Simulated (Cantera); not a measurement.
Cantera with NASA thermochemical tables; ideal gases at 1 bar, condensed phases pure. Values are per mole of reaction as written; species without (g) are pure solids or liquids, kept so even where they would boil at 1 bar. TiO: taken at fixed stoichiometry.

2 Ti4O7 + 3 N(g) → 3 NO2(g) + 8 TiO

| T (K) | ΔH° (kJ) | ΔS° (J/K) | ΔG° (kJ) | log10 K | condensed phases |
|---|---|---|---|---|---|
| 300 | [?] | [?] | [?] | [?] | Ti4O7(s), TiO(s) |
| 2550 | 1019.9 | 36.2 | 927.6 | -19.00 | Ti4O7(l), TiO(l) |
| 2650 | 1011.6 | 33.0 | 924.1 | -18.21 | Ti4O7(l), TiO(l) |
| 2750 | [?] | [?] | [?] | [?] | Ti4O7(l), TiO(l) |
| 2850 | [?] | [?] | [?] | [?] | Ti4O7(l), TiO(l) |
| 2950 | [?] | [?] | [?] | [?] | Ti4O7(l), TiO(l) |

Fill in the missing entries.


- 300, ΔH° (kJ): 1152.2
- 300, ΔS° (J/K): 141.1
- 300, ΔG° (kJ): 1109.9
- 300, log10 K: -193.25
- 2750, ΔH° (kJ): 1003.4
- 2750, ΔS° (J/K): 30.0
- 2750, ΔG° (kJ): 921.0
- 2750, log10 K: -17.49
- 2850, ΔH° (kJ): 995.2
- 2850, ΔS° (J/K): 27.0
- 2850, ΔG° (kJ): 918.1
- 2850, log10 K: -16.83
- 2950, ΔH° (kJ): 987.1
- 2950, ΔS° (J/K): 24.3
- 2950, ΔG° (kJ): 915.6
- 2950, log10 K: -16.21
